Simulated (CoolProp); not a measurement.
A single-stage vapour-compression cycle with the fluid: evaporating at 286.15 K (dew point), condensing at 347.15 K (bubble point), superheat 10 K, subcooling 5 K, compressor efficiency 0.85, no pressure losses. The same conditions are run with several fluids, on thermodynamics alone (safety and materials aside).

Values from CoolProp's reference Helmholtz-energy equation of state of each fluid (R124: de Vries 1995; R21: Platzer 1990; R1336mzz(Z): McLinden 2020; cyclopropane: Polt 1992; R22: Kamei 1995; CF3OCH3 (HFE-143m): Akasaka 2012). The equations of Platzer and Polt are older, rougher fits.

Task: Rank R124, R21, R1336mzz(Z), cyclopropane, R22, CF3OCH3 (HFE-143m) by cooling COP, highest first.

Result: R21 (3.31), cyclopropane (3.06), R1336mzz(Z) (3.03), R124 (2.87), R22 (2.74), CF3OCH3 (HFE-143m) (2.72)

```json
[
 {"fluid": "R124", "pressure ratio": "5.32", "discharge temperature (K)": "356.7", "refrigerating effect (kJ/kg)": "94.8", "volumetric capacity (kJ/m³)": "1470"},
 {"fluid": "R21", "pressure ratio": "6.26", "discharge temperature (K)": "393.0", "refrigerating effect (kJ/kg)": "183", "volumetric capacity (kJ/m³)": "940"},
 {"fluid": "R1336mzz(Z)", "pressure ratio": "8.15", "discharge temperature (K)": "347.2", "refrigerating effect (kJ/kg)": "112", "volumetric capacity (kJ/m³)": "344"},
 {"fluid": "cyclopropane", "pressure ratio": "4.35", "discharge temperature (K)": "378.9", "refrigerating effect (kJ/kg)": "300", "volumetric capacity (kJ/m³)": "2920"},
 {"fluid": "R22", "pressure ratio": "4.37", "discharge temperature (K)": "387.4", "refrigerating effect (kJ/kg)": "126", "volumetric capacity (kJ/m³)": "3770"},
 {"fluid": "CF3OCH3 (HFE-143m)", "pressure ratio": "4.91", "discharge temperature (K)": "361.2", "refrigerating effect (kJ/kg)": "111", "volumetric capacity (kJ/m³)": "2010"}
]
```

The compression ends wet for: R1336mzz(Z).
